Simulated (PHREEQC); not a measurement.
# Metal-bearing waste water (model solution)

Solution (25 °C): 0.0067 mol CdCl2, 0.075 mol NaF and 0.28 mol NaCl per kg of water. Closed to the air; pH follows from the charge balance.

All values are PHREEQC results (ion-association model, wateq4f.dat), not measurements.

Task: Give the saturation index SI = log(IAP/K) of Cd(OH)2 (Cd(OH)2), Halite (NaCl), CdF2 (CdF2), CdOHCl (CdOHCl), before anything precipitates. Which could form?

Result: Cd(OH)2 -3.59; Halite -2.90; CdF2 -3.53; CdOHCl -1.13. All of them are undersaturated. (pH 6.95.)

A positive SI says that a solid can form, not how fast.
